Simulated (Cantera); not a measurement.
A perfectly stirred reactor is fed with C2H4 : O2 : N2 = 0.006 : 0.0089 : 1 (molar parts), at 10.0 bar; it is held at 1425 K, and followed from long to short residence time.

Detailed kinetics in Cantera: GRI-Mech 3.0 (53 species, 325 reactions). GRI-Mech 3.0 was tuned for natural gas; its chemistry of ethylene as a main component is partial and can be far from experiment.

Predict: x(C2H4) at τ = 8.70 s; x(O2) at τ = 8.70 s; x(CH2CO) at τ = 8.70 s; x(H) at τ = 8.70 s; x(C2H4) at τ = 0.120 s; x(O2) at τ = 0.120 s; x(CH2CO) at τ = 0.120 s; x(H) at τ = 0.120 s.


```json
{
  "x(C2H4) at τ = 8.70 s": "4.58e-5",
  "x(O2) at τ = 8.70 s": "4.93e-5",
  "x(CH2CO) at τ = 8.70 s": "2.08e-6",
  "x(H) at τ = 8.70 s": "2.74e-7",
  "x(C2H4) at τ = 0.120 s": "0.000198",
  "x(O2) at τ = 0.120 s": "0.000363",
  "x(CH2CO) at τ = 0.120 s": "2.27e-5",
  "x(H) at τ = 0.120 s": "1.99e-6"
}
```
